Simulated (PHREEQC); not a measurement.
## Brackish or sea water: speciation

A made-up water analysis in mmol/kgw, 25 °C, pH 6.47: Na 124; K 48.7; Ca 26.9; Mg 15.2; Cl 186; S(6) 33; Alkalinity (meq/kgw) 0.0362; Ba 0.02; Si 0.0295.

Cl is adjusted to close the charge balance.
Valence states are taken as typed.

Equilibrium calculation in PHREEQC: Pitzer model, pitzer.dat.

Question: Give the saturation index SI = log(IAP/K) of SiO2(a) (SiO2), Gypsum (CaSO4:2H2O), Hexahydrite (MgSO4:6H2O), Sylvite (KCl), Polyhalite (K2MgCa2(SO4)4:2H2O), before anything precipitates. Which could form?

Answer: SiO2(a) -1.85; Gypsum +0.06; Hexahydrite -3.19; Sylvite -3.26; Polyhalite -5.34. Supersaturated: Gypsum. (pH 6.47.)

A positive SI says that a solid can form, not how fast.
